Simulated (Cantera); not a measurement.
Predominance diagram of Mg at 1625 K against the partial pressures of O2 and Cl2 (log10, bar). Standard-state values (1 bar) from the NASA 1993 polynomials, evaluated with Cantera. Candidates: Mg(l), MgCl2(l), MgO(s). Only these pure phases compete in this equilibrium. Not in the tables: oxide halides.

Question: Which phase is stable at these pairs, and which metal-bearing vapour leads over it? (-14.5, -7.1); (-15.2, -25); (-13.7, -8.9); (-12.1, -19.6); (0.2, -16.1); (-1.3, -14.3); (-13.7, -16.1)

Answer: 
| log p(O2) | log p(Cl2) | phase | chief vapour | log p (bar) |
|---|---|---|---|---|
| -14.5 | -7.1 | MgO(s) | MgCl2 | -0.1 |
| -15.2 | -25 | MgO(s) | Mg | -5.2 |
| -13.7 | -8.9 | MgO(s) | MgCl2 | -2.3 |
| -12.1 | -19.6 | MgO(s) | Mg | -6.7 |
| 0.2 | -16.1 | MgO(s) | MgO | -11.6 |
| -1.3 | -14.3 | MgO(s) | MgO | -11.6 |
| -13.7 | -16.1 | MgO(s) | Mg | -5.9 |
